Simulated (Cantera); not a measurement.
A perfectly stirred reactor is fed with C2H4 : O2 : N2 = 1 : 3.45 : 13 (molar parts), equivalence ratio 0.87, at 1.00 atm; it is adiabatic with a 775 K inlet, and is followed from long to short residence time, starting on the burning branch (τ in s: 0.024, 0.0091, 0.0035, 0.0013, 0.0005, 0.00019, 7.2e-05, 2.7e-05, 1e-05).

Cantera simulation using GRI-Mech 3.0 (53 species, 325 reactions); the numbers are that mechanism's predictions, not measurements. GRI-Mech 3.0 was tuned for natural gas; its chemistry of ethylene as a main component is partial and can be far from experiment.

Question: What does this change do: O2 3.45 to 2.3 parts?

Answer: 
```json
[
 {"quantity": "blow-out, bracketed by the residence times tried", "before": "burning at 27.0 µs, out at 10.0 µs", "after": "burning at 72.0 µs, out at 27.0 µs"},
 {"quantity": "x(C2H4) at τ = 24.0 ms", "before": "1.63e-6", "after": "4.06e-6"},
 {"quantity": "x(O2) at τ = 24.0 ms", "before": "0.0314", "after": "0.000605"},
 {"quantity": "x(CH2O) at τ = 24.0 ms", "before": "2.33e-7", "after": "7.36e-7"},
 {"quantity": "x(CH2) at τ = 24.0 ms", "before": "1.40e-7", "after": "6.52e-7"},
 {"quantity": "x(N2O) at τ = 24.0 ms", "before": "4.38e-7", "after": "3.58e-8"},
 {"quantity": "x(C2H4) at τ = 0.500 ms", "before": "3.91e-5", "after": "7.94e-5"},
 {"quantity": "x(O2) at τ = 0.500 ms", "before": "0.0423", "after": "0.00449"},
 {"quantity": "x(CH2O) at τ = 0.500 ms", "before": "5.12e-6", "after": "7.66e-6"},
 {"quantity": "x(CH2) at τ = 0.500 ms", "before": "2.67e-6", "after": "7.76e-6"},
 {"quantity": "x(N2O) at τ = 0.500 ms", "before": "1.97e-7", "after": "5.68e-8"}
]
```
